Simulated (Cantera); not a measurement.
Standard-state values (1 bar) from the NASA 1993 polynomials, evaluated with Cantera. Values are per mole of reaction as written; species without (g) are pure solids or liquids, kept so even where they would boil at 1 bar.

2 NF3(g) + SrO ⇌ Sr + N2O(g) + 3 F2(g), with ΔH° = 937.1 kJ and ΔS° = 306.3 J/K at 300 K.

Problem. How far is the shortcut ΔG° ≈ ΔH°(300 K) − T·ΔS°(300 K) from the full temperature-dependent value at 498, 698, 898, 1098, 1298, 1498, 1698, 1898, 2098 K?

Solution. 
```csv
T (K),shortcut (kJ),full (kJ),difference (kJ),difference in log10 K,condensed phases
498,784.5,784.5,0.0,0.00,"SrO(s), Sr(s)"
698,723.3,723.9,-0.6,0.05,"SrO(s), Sr(s)"
898,662.0,664.1,-2.0,0.12,"SrO(s), Sr(s)"
1098,600.8,604.5,-3.7,0.18,"SrO(s), Sr(l)"
1298,539.5,544.4,-4.9,0.20,"SrO(s), Sr(l)"
1498,478.3,484.8,-6.5,0.23,"SrO(s), Sr(l)"
1698,417.0,425.6,-8.6,0.26,"SrO(s), Sr(l)"
1898,355.7,366.8,-11.0,0.30,"SrO(s), Sr(l)"
2098,294.5,308.4,-13.9,0.35,"SrO(s), Sr(l)"
```
The shortcut ignores heat capacities and the phase changes listed.
